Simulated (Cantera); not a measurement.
Si + H2O + H2 (thermal oxidation and active oxidation of silicon)

Feed: 1 mol Si, 0.0042 mol H2O, a varied amount of H2, equilibrated at 0.133 bar.

Method: chemical equilibrium by Gibbs-energy minimisation in Cantera with the NASA 1993 tables (ideal gas, pure condensed phases). Candidate condensed phases: H2O, Si, SiO2; 18 gas species. Mutual solubility and eutectic melting of coexisting phases are not modelled. The tables hold silica as quartz up to 1696 K and as liquid above; real silica turns to tridymite and cristobalite and melts near 1996 K. Gases not in the tables: Si(OH)4. Equilibrium is a limit: real reactors are often held back by kinetics, nucleation or transport.

### Question
Map the stable condensed phases over T = 1050, 1075, 1100, 1125, 1150, 1175, 1200, 1225, 1250, 1275, 1300, 1325 K and n(H2) in mol = 1.4, 2.2, 3.3, 5, 7.5, 11, 17, 26, 39, 59, 89.

### Answer
```
T in K \ n(H2) in mol
         1.4 2.2 3.3   5 7.5  11  17  26  39  59  89
   1325    A   A   A   A   A   A   A   A   A   B   B
   1300    A   A   A   A   A   A   A   A   A   A   B
   1275    A   A   A   A   A   A   A   A   A   A   A
   1250    A   A   A   A   A   A   A   A   A   A   A
   1225    A   A   A   A   A   A   A   A   A   A   A
   1200    A   A   A   A   A   A   A   A   A   A   A
   1175    A   A   A   A   A   A   A   A   A   A   A
   1150    A   A   A   A   A   A   A   A   A   A   A
   1125    A   A   A   A   A   A   A   A   A   A   A
   1100    A   A   A   A   A   A   A   A   A   A   A
   1075    A   A   A   A   A   A   A   A   A   A   A
   1050    A   A   A   A   A   A   A   A   A   A   A
```
A: Si + SiO2; B: Si.
